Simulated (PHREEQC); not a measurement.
Na2CO3 is added in steps, without added water, to 1 kg of water holding 1.4 mmol/kgw HF, 0.051 mmol/kgw H2SiF6 and 1.1 mmol/kgw H3PO4, at 25 °C. O2 is buffered at 0.21 atm. CO2 is held at log p = -3.4 (atm). Only these solids could form: Quartz, Nahcolite, Natron.

Base run: PHREEQC, ion-association model, wateq4f.dat. Each further column changes one thing. The table gives H2PO4- (mol/kgw).

```tsv
Na2CO3 added (mol)	base	database phreeqc.dat	all activity coefficients set to 1	metal-ligand complexes left out	Debye-Hückel limiting law
0	0.000917	0.000916	0.000907	0.000917	0.000917
0.0005917	0.00101	0.00101	0.00100	0.00101	0.00101
0.001479	0.000958	0.000958	0.000960	0.000958	0.000958
0.002071	0.000184	0.000184	0.000201	0.000184	0.000182
0.002958	4.35e-5	4.34e-5	(withheld)	4.36e-5	4.26e-5
0.00355	2.83e-5	2.83e-5	(withheld)	2.84e-5	2.77e-5
0.004142	2.10e-5	2.10e-5	2.52e-5	2.11e-5	2.05e-5
0.005029	1.53e-5	1.53e-5	(withheld)	1.53e-5	1.48e-5
0.005621	1.30e-5	1.30e-5	1.58e-5	1.29e-5	1.25e-5
0.006508	1.06e-5	1.06e-5	1.31e-5	1.05e-5	1.02e-5
0.0071	9.49e-6	9.49e-6	(withheld)	9.41e-6	9.12e-6
```

Problem. What belongs in the gaps?

Solution. 
- 0.002958, all activity coefficients set to 1: 5.08e-5
- 0.00355, all activity coefficients set to 1: 3.35e-5
- 0.005029, all activity coefficients set to 1: 1.85e-5
- 0.0071, all activity coefficients set to 1: 1.18e-5

H3PO4, which wateq4f.dat lacks, is added to it with the constant of phreeqc.dat. SiF6-2 is the database's only silicon fluoride. phreeqc.dat and wateq4f.dat share most of their constants, so their agreement is no independent check. Solids allowed in the column 'database phreeqc.dat': SiO2(a).
